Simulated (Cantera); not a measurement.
A Cantera script and its output.

```python
import numpy as np
import cantera as ct

gas = ct.Solution("gri30.yaml")
gas.TPX = 725, 500000, {'C2H4': 1, 'O2': 2.31, 'N2': 8.68}
inlet = ct.Reservoir(gas, clone=True)
gas.equilibrate("HP")  # start burning
reactor = ct.IdealGasConstPressureReactor(gas, energy="on", clone=False)
exhaust = ct.Reservoir(gas, clone=True)
tau = [0.042, 0.019, 0.0086, 0.0039, 0.0017, 0.00079, 0.00035, 0.00016, 7.2e-05][0]
for a, b in ((inlet, reactor), (reactor, exhaust)):
    ct.MassFlowController(a, b, mdot=lambda t: reactor.mass / tau)
net = ct.ReactorNet([reactor])
show = ['C2H4', 'O2', 'C2H', 'O', 'HCO', 'C2H2', 'H2O2']

rows = []
print(f"{'tau/s':>10s}{'T/K':>9s}" + "".join(f"{s:>11s}" for s in show))
for tau in [0.042, 0.019, 0.0086, 0.0039, 0.0017, 0.00079, 0.00035, 0.00016, 7.2e-05]:
    net.initial_time = 0.0
    net.advance(30 * tau)
    before = gas.X
    net.advance(40 * tau)
    drift = np.max(np.abs(gas.X - before) / (gas.X + 1e-9))
    rows.append([gas.T, *gas[show].X, drift])
    print(f"{tau:10.3e}{gas.T:9.1f}" + "".join(f"{x:11.3e}" for x in gas[show].X))
```

Result:

```
     tau/s      T/K       C2H4         O2        C2H          O        HCO       C2H2       H2O2
 4.200e-02   2600.3  3.537e-07  5.549e-04  2.775e-08  2.532e-04  1.605e-07  2.797e-06  5.984e-08
 1.900e-02   2598.3  7.632e-07  6.030e-04  5.942e-08  2.692e-04  1.784e-07  5.827e-06  6.301e-08
 8.600e-03   2594.4  1.611e-06  7.012e-04  1.236e-07  3.022e-04  2.168e-07  1.151e-05  6.926e-08
 3.900e-03   2587.0  3.285e-06  8.900e-04  2.458e-07  3.665e-04  2.964e-07  2.104e-05  8.056e-08
 1.700e-03   2573.4  6.671e-06  1.251e-03  4.790e-07  4.919e-04  4.697e-07  3.617e-05  1.000e-07
 7.900e-04   2553.8  1.243e-05  1.808e-03  8.465e-07  6.891e-04  7.902e-07  5.575e-05  1.259e-07
 3.500e-04   2524.0  2.364e-05  2.726e-03  1.496e-06  1.017e-03  1.468e-06  8.521e-05  1.616e-07
 1.600e-04   2485.8  4.399e-05  4.023e-03  2.540e-06  1.464e-03  2.777e-06  1.288e-04  2.038e-07
 7.200e-05   2437.6  8.512e-05  5.892e-03  4.359e-06  2.026e-03  5.496e-06  2.053e-04  2.562e-07
```

Detailed kinetics in Cantera: GRI-Mech 3.0 (53 species, 325 reactions). GRI-Mech 3.0 was tuned for natural gas; its chemistry of ethylene as a main component is partial and can be far from experiment.
